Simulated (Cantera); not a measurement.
A freely propagating, adiabatic, planar premixed flame of 8.96 % C2H4, 20.7 % O2, 70.3 % N2, unburnt at 425 K and 1800 Torr; unity-Lewis-number transport, grid criteria slope 0.08 and curve 0.16, no radiation.

Model: GRI-Mech 3.0 (53 species, 325 reactions), integrated in Cantera. GRI-Mech 3.0 was tuned for natural gas; its chemistry of ethylene as a main component is partial and can be far from experiment. Unity Lewis numbers drop preferential diffusion, which matters most where H2 and H carry the flame. Burning velocities carry a grid error of a few per cent, more on coarse grids.

x: mole fraction of selected species; z is measured from the peak of heat release.

| z (mm) | T (K) | u (m/s) | x C2H4 | x O2 | x NO2 | x CH2O | x HO2 | x H2 |
|---|---|---|---|---|---|---|---|---|
| -0.319 | 425 | 1.08 | 0.0896 | 0.207 | <1e-8 | 2.67e-7 | 1.35e-7 | 1.43e-6 |
| -0.213 | 426 | 1.09 | 0.0895 | 0.207 | 1.26e-8 | 3.97e-6 | 2.01e-6 | 2.14e-5 |
| -0.159 | 431 | 1.10 | 0.0893 | 0.206 | 6.64e-8 | 2.09e-5 | 1.07e-5 | 0.000113 |
| -0.106 | 478 | 1.22 | 0.0867 | 0.202 | 5.70e-7 | 0.000192 | 0.000106 | 0.00106 |
| -0.0531 | 953 | 2.49 | 0.0591 | 0.152 | 1.91e-6 | 0.00161 | 0.000866 | 0.0115 |
| -0.0266 | 1454 | 3.92 | 0.0278 | 0.0966 | 3.60e-7 | 0.00152 | 0.000676 | 0.0246 |
| 0 | ___ | 5.16 | ___ | ___ | ___ | ___ | ___ | 0.0332 |
| 0.0266 | 2087 | 5.82 | ___ | ___ | <1e-8 | ___ | ___ | 0.0314 |
| 0.0531 | 2165 | 6.04 | 1.88e-5 | 0.0130 | <1e-8 | 2.29e-5 | 7.54e-6 | 0.0290 |
| 0.106 | 2220 | 6.17 | 2.03e-8 | 0.00770 | 1.08e-8 | 2.86e-7 | 4.29e-6 | 0.0293 |
| 0.213 | 2281 | 6.31 | <1e-8 | 0.00549 | 1.14e-8 | <1e-8 | 3.00e-6 | 0.0299 |
| 0.425 | 2351 | 6.47 | <1e-8 | 0.00374 | 1.23e-8 | <1e-8 | 1.96e-6 | 0.0289 |
| 0.850 | 2416 | 6.61 | <1e-8 | 0.00216 | 1.35e-8 | <1e-8 | 1.11e-6 | 0.0277 |

Problem. Fill in the missing entries.

Solution. 
- 0, T (K): 1867
- 0, x C2H4: 0.00591
- 0, x O2: 0.0492
- 0, x NO2: 2.72e-8
- 0, x CH2O: 0.000467
- 0, x HO2: 0.000133
- 0.0266, x C2H4: 0.000479
- 0.0266, x O2: 0.0233
- 0.0266, x CH2O: 0.000127
- 0.0266, x HO2: 2.12e-5
